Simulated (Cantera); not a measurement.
Input (Python, Cantera) and output of one run.

```python
import numpy as np
import cantera as ct

gas_names = """
    NO N2O
""".split()
cond_names = """
    CrN(s) Cr(cr) Cr(L)
""".split()


# ... load() reads the species with a 1 bar reference pressure and builds the phases ...
species = {s.name: s for s in load("nasa_gas.yaml", gas_names) + load("nasa_condensed.yaml", cond_names)}
# Each term lists the table entries of one substance; the one whose range holds T is used.
reactions = {
    'CrN + NO(g) = Cr + N2O(g)':
        [(-1, ['CrN(s)']), (-1, ['NO']), (1, ['Cr(cr)', 'Cr(L)']), (1, ['N2O'])],
}


def pick(names, T):
    return next(species[n] for n in names if species[n].thermo.min_temp <= T <= species[n].thermo.max_temp)


results = []
for label, terms in reactions.items():
    print(label)
    print("     T/K   dH/kJ  dS/(J/K)   dG/kJ   log10 K")
    for T in [300, 873, 923, 973, 1023, 1073]:
        used = [(nu, pick(names, T)) for nu, names in terms]
        dH = sum(nu * s.thermo.h(T) for nu, s in used) / 1e6
        dS = sum(nu * s.thermo.s(T) for nu, s in used) / 1e3
        dG = dH - T * dS / 1e3
        logK = -dG * 1e6 / (ct.gas_constant * T * np.log(10))
        results.append((label, T, dH, dS, dG, logK, [s.name for _, s in used]))
        print(f"{T:8g} {dH:8.1f} {dS:8.1f} {dG:8.1f} {logK:8.2f}")
```

It prints:

```
CrN + NO(g) = Cr + N2O(g)
     T/K   dH/kJ  dS/(J/K)   dG/kJ   log10 K
     300    107.6     -4.5    108.9   -18.97
     873    103.7    -13.2    115.2    -6.89
     923    103.6    -13.3    115.9    -6.56
     973    103.6    -13.3    116.5    -6.26
    1023    103.6    -13.3    117.2    -5.98
    1073    103.6    -13.3    117.9    -5.74
```

Cantera with NASA thermochemical tables; ideal gases at 1 bar, condensed phases pure. Condensed species are held in their standard states even where they would react or evaporate.
